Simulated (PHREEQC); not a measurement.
PHREEQC input (ion-association model, phreeqc.dat):

```
SOLUTION 1
  temp 13
  units mol/kgw
  pH 7 charge
  Cl 0.03
  K 0.03
END
```

Output (species under 1e-12 mol/kgw left out):

```
Initial solution 1.

-----------------------------Solution composition------------------------------

	Elements           Molality       Moles

	Cl                3.000e-02   3.000e-02
	K                 3.000e-02   3.000e-02

----------------------------Description of solution----------------------------

                                       pH  =   7.201      Charge balance
                                       pe  =   4.000
    Specific Conductance (µS/cm,  13°C)  = 2983
                        Density (g/cm³)  =   1.00082
                               Volume (L)  =   1.00141
                        Activity of water  =   0.999
                 Ionic strength (mol/kgw)  =   3.000e-02
                       Mass of water (kg)  =   1.000e+00
                 Total alkalinity (eq/kg)  =  -1.477e-18
                       Temperature (°C)  =  13.00
                  Electrical balance (eq)  =  -1.650e-19
 Percent error, 100*(Cat-|An|)/(Cat+|An|)  =  -0.00
                               Iterations  =   4
                                  Total H  = 1.110124e+02
                                  Total O  = 5.550622e+01

----------------------------Distribution of species----------------------------

                                               Log       Log       Log    mole V
   Species          Molality    Activity  Molality  Activity     Gamma  cm³/mol

   H+              7.177e-08   6.288e-08    -7.144    -7.201    -0.057      0.00
   OH-             7.177e-08   6.076e-08    -7.144    -7.216    -0.072     -4.62
   H2O             5.551e+01   9.990e-01     1.744    -0.000     0.000     18.03
Cl            3.000e-02
   Cl-             3.000e-02   2.545e-02    -1.523    -1.594    -0.071     17.68
K             3.000e-02
   K+              3.000e-02   2.543e-02    -1.523    -1.595    -0.072      8.65

------------------------------Saturation indices-------------------------------

  Phase               SI** log IAP   log K(286 K,   1 atm)

  H2(g)           -22.43    -25.50   -3.07  H2
  H2O(g)           -1.83     -0.00    1.83  H2O
  O2(g)           -42.62    -45.42   -2.79  O2
  Sylvite          -4.03     -3.19    0.84  KCl

**For a gas, SI = log10(fugacity). Fugacity = pressure * phi / 1 atm.
  For ideal gases, phi = 1.
```

No solid was allowed to form. At this temperature some constants are extrapolated from 25 °C, and those without enthalpy data are left unchanged. Rows of some solids may be left out of the saturation table. The pe isn't typed and stays at its default of 4, so the indices of metals, sulfur and redox gases mean little. Solids whose constants lack an enthalpy keep their 25 °C log K in the table.
